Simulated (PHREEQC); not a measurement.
PHREEQC input (ion-association model, wateq4f.dat):

```
SOLUTION_MASTER_SPECIES
  Tma  Tma+  0  Tma  74.145  # tetramethylammonium, taken as a free cation
SOLUTION_SPECIES
  Tma+ = Tma+
    -log_k 0
    -gamma 4.0 0
SOLUTION 1
  temp 25
  units mol/kgw
  pH 7 charge
  F 0.1256
  Tma 0.029
  Si 0.0001
END
```

Output:

```
Initial solution 1.

-----------------------------Solution composition------------------------------

	Elements           Molality       Moles

	F                 1.256e-01   1.256e-01
	Si                1.000e-04   1.000e-04
	Tma               2.900e-02   2.900e-02

----------------------------Description of solution----------------------------

                                       pH  =   2.680      Charge balance
                                       pe  =   4.000
                        Activity of water  =   0.998
                 Ionic strength (mol/kgw)  =   3.150e-02
                       Mass of water (kg)  =   1.000e+00
                 Total alkalinity (eq/kg)  =  -9.660e-02
                       Temperature (°C)  =  25.00
                  Electrical balance (eq)  =  -2.082e-17
 Percent error, 100*(Cat-|An|)/(Cat+|An|)  =  -0.00
                               Iterations  =  19
                                  Total H  = 1.111086e+02
                                  Total O  = 5.550622e+01

----------------------------Distribution of species----------------------------

                                               Log       Log       Log    mole V
   Species          Molality    Activity  Molality  Activity     Gamma  cm³/mol

   H+              2.396e-03   2.090e-03    -2.621    -2.680    -0.059      0.00
   OH-             5.682e-12   4.779e-12   -11.245   -11.321    -0.075     (0)
   H2O             5.551e+01   9.976e-01     1.744    -0.001     0.000     18.07
F             1.256e-01
   HF              6.520e-02   6.568e-02    -1.186    -1.183     0.003     (0)
   F-              2.492e-02   2.096e-02    -1.604    -1.679    -0.075     (0)
   H2F2            1.116e-02   1.124e-02    -1.952    -1.949     0.003     (0)
   HF2-            6.279e-03   5.281e-03    -2.202    -2.277    -0.075     (0)
   SiF6-2          1.000e-04   5.244e-05    -4.000    -4.280    -0.280     (0)
H(0)          6.139e-17
   H2              3.069e-17   3.092e-17   -16.513   -16.510     0.003     (0)
O(0)          0.000e+00
   O2              0.000e+00   0.000e+00   -59.366   -59.362     0.003     (0)
Si            1.000e-04
   SiF6-2          1.000e-04   5.244e-05    -4.000    -4.280    -0.280     (0)
   H4SiO4          2.109e-14   2.125e-14   -13.676   -13.673     0.003     (0)
   H3SiO4-         1.775e-21   1.499e-21   -20.751   -20.824    -0.073     (0)
   H2SiO4-2        9.199e-32   4.879e-32   -31.036   -31.312    -0.275     (0)
Tma           2.900e-02
   Tma+            2.900e-02   2.449e-02    -1.538    -1.611    -0.073     (0)

------------------------------Saturation indices-------------------------------

  Phase               SI** log IAP   log K(298 K,   1 atm)

  Chalcedony      -10.12    -13.67   -3.55  SiO2
  Cristobalite    -10.08    -13.67   -3.59  SiO2
  H2(g)           -13.36    -16.51   -3.15  H2
  H2O(g)           -1.51     -0.00    1.51  H2O
  O2(g)           -56.47    -59.36   -2.89  O2
  Quartz           -9.69    -13.67   -3.98  SiO2
  Silicagel       -10.65    -13.67   -3.02  SiO2
  SiO2(a)         -10.96    -13.67   -2.71  SiO2

**For a gas, SI = log10(fugacity). Fugacity = pressure * phi / 1 atm.
  For ideal gases, phi = 1.
```

Precipitation was switched off in this run. Complexes and solids missing from the database can't appear. (CH3)4N+ isn't in the database: it is added as a free cation with an ion size of 4 Å. wateq4f.dat counts part of the HF as a dimer, H2F2, which phreeqc.dat doesn't know; its constant is uncertain. SiF6-2 is the database's only silicon fluoride. Rows of some solids may be left out of the saturation table. The pe isn't typed and stays at its default of 4, so the indices of metals, sulfur and redox gases mean little.
